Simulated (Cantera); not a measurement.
Reactions in the system H-Nb-O

Cantera with NASA thermochemical tables; ideal gases at 1 bar, condensed phases pure. Values are per mole of reaction as written; species without (g) are pure solids or liquids, kept so even where they would boil at 1 bar. NbO: taken at fixed stoichiometry.

H2O(g) + NbO ⇌ H2(g) + NbO2(g)

| T (K) | ΔH° (kJ) | ΔS° (J/K) | ΔG° (kJ) | log10 K | condensed phases |
|---|---|---|---|---|---|
| 300 | 461.5 | 168.7 | 410.9 | -71.54 | NbO(s) |
| 725 | 460.7 | 167.1 | 339.5 | -24.46 | NbO(s) |
| 925 | 459.8 | 166.1 | 306.2 | -17.29 | NbO(s) |
| 1125 | 458.4 | 164.7 | 273.1 | -12.68 | NbO(s) |
| 1325 | 456.3 | 163.0 | 240.3 | -9.47 | NbO(s) |
| 1525 | 453.7 | 161.2 | 207.9 | -7.12 | NbO(s) |
| 1725 | 450.5 | 159.2 | 175.9 | -5.33 | NbO(s) |
| 1925 | 446.9 | 157.2 | 144.2 | -3.91 | NbO(s) |
| 2125 | 442.7 | 155.2 | 113.0 | -2.78 | NbO(s) |
| 2325 | 352.8 | 114.5 | 86.6 | -1.95 | NbO(l) |
| 2525 | 348.0 | 112.5 | 63.9 | -1.32 | NbO(l) |
| 2725 | 343.2 | 110.7 | 41.6 | -0.80 | NbO(l) |
